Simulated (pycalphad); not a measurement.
Freezing of Si-Cu alloys with rising Cu

CALPHAD calculation (pycalphad, COST 507 light-alloy database (1999)), 1 atm. These are 1990s assessments: newer ones move some temperatures and phases. Phase fractions are per mole of atoms.

Scheil-Gulliver runs (no diffusion in the solid, steps of 4 K) beside full equilibrium.

```tsv
alloy	liquidus (K)	Scheil, half solid (K)	Scheil, 80 % solid (K)	Scheil, invariant end (K)	liquid left at that end	equilibrium solidus (K)
Si-9.53Cu (at.%)	1635	1572	1361	1074	0.14	1074
Si-12.7Cu (at.%)	1615	1527	1185	1074	0.18	1074
Si-19.05Cu (at.%)	1572	1435	at the invariant end	1074	0.27	1074
Si-25.4Cu (at.%)	1527	1333	at the invariant end	1074	0.37	1074
Si-38.1Cu (at.%)	1435	at the invariant end	at the invariant end	1074	0.55	1074
Si-50.8Cu (at.%)	1333	at the invariant end	at the invariant end	1074	0.73	1074
```
